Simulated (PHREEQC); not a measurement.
Solution (35 °C): 0.3 mol/kgw Cu(NO3)2, 7.6e-05 mol/kgw HBF4 and 0.00073 mol/kgw Na2SO4. Closed to the air; pH follows from the charge balance.

Model: ion-association model, wateq4f.dat, run in PHREEQC.

Q: Give the saturation index SI = log(IAP/K) of Cu2(OH)3NO3 (Cu2(OH)3NO3), Cu(OH)2 (Cu(OH)2), Chalcanthite (CuSO4:5H2O), CuF2:2H2O (CuF2:2H2O), before anything precipitates. Which could form?

A: Cu2(OH)3NO3 -0.87; Cu(OH)2 -2.25; Chalcanthite -3.01; CuF2:2H2O -4.75. All of them are undersaturated. (pH 3.62.)

The ionic strength is past about 0.7 mol/kgw, beyond the range of this activity model, so the values are rough. Real BF4- forms and hydrolyses slowly; the run takes it at equilibrium.

A positive SI says that a solid can form, not how fast.
